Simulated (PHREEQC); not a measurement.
PHREEQC input (ion-association model, phreeqc.dat):

```
SOLUTION 1
  temp 70
  units mol/kgw
  pH 7 charge
  F 0.093442
  Si 0.000407
END
```

Output:

```
Initial solution 1.

-----------------------------Solution composition------------------------------

	Elements           Molality       Moles

	F                 9.344e-02   9.344e-02
	Si                4.070e-04   4.070e-04

----------------------------Description of solution----------------------------

                                       pH  =   2.218      Charge balance
                                       pe  =   4.000
    Specific Conductance (µS/cm,  70°C)  = 5245
                        Density (g/cm³)  =   0.97845
                               Volume (L)  =   1.02394
                        Activity of water  =   0.998
                 Ionic strength (mol/kgw)  =   7.009e-03
                       Mass of water (kg)  =   1.000e+00
                 Total alkalinity (eq/kg)  =  -9.344e-02
                       Temperature (°C)  =  70.00
                  Electrical balance (eq)  =  -2.047e-12
 Percent error, 100*(Cat-|An|)/(Cat+|An|)  =  -0.00
                               Iterations  =  12
                                  Total H  = 1.111042e+02
                                  Total O  = 5.550622e+01

----------------------------Distribution of species----------------------------

                                               Log       Log       Log    mole V
   Species          Molality    Activity  Molality  Activity     Gamma  cm³/mol

   H+              6.602e-03   6.059e-03    -2.180    -2.218    -0.037      0.00
   OH-             2.936e-11   2.662e-11   -10.532   -10.575    -0.043     -4.16
   H2O             5.551e+01   9.984e-01     1.744    -0.001     0.000     18.43
F             9.344e-02
   HF              8.366e-02   8.380e-02    -1.077    -1.077     0.001     13.74
   F-              4.237e-03   3.841e-03    -2.373    -2.416    -0.043     -2.11
   HF2-            1.551e-03   1.408e-03    -2.809    -2.851    -0.042     22.56
   SiF6-2          4.070e-04   2.791e-04    -3.390    -3.554    -0.164     42.80
H(0)          3.516e-16
   H2              1.758e-16   1.761e-16   -15.755   -15.754     0.001     28.58
O(0)          0.000e+00
   O2              0.000e+00   0.000e+00   -48.255   -48.255     0.001     32.79
Si            4.070e-04
   SiF6-2          4.070e-04   2.791e-04    -3.390    -3.554    -0.164     42.80
   H4SiO4          1.544e-09   1.547e-09    -8.811    -8.811     0.001     49.70
   H3SiO4-         1.366e-16   1.240e-16   -15.864   -15.906    -0.042     27.77
   H2SiO4-2        1.915e-26   1.318e-26   -25.718   -25.880    -0.162     (0)

------------------------------Saturation indices-------------------------------

  Phase               SI** log IAP   log K(343 K,   1 atm)

  Chalcedony       -5.71     -8.81   -3.10  SiO2
  H2(g)           -12.62    -15.75   -3.14  H2
  H2O(g)           -0.52     -0.00    0.51  H2O
  O2(g)           -45.17    -48.25   -3.09  O2
  Quartz           -5.40     -8.81   -3.40  SiO2
  SiO2(a)          -6.42     -8.81   -2.39  SiO2

**For a gas, SI = log10(fugacity). Fugacity = pressure * phi / 1 atm.
  For ideal gases, phi = 1.
```

No solid was allowed to form. Constants without temperature data keep their 25 °C values here. SiF6-2 is the database's only silicon fluoride. Rows of some solids may be left out of the saturation table. The pe isn't typed and stays at its default of 4, so the indices of metals, sulfur and redox gases mean little. The printed conductance leaves out ions that have no diffusion coefficient in the database. Solids whose constants lack an enthalpy keep their 25 °C log K in the table.
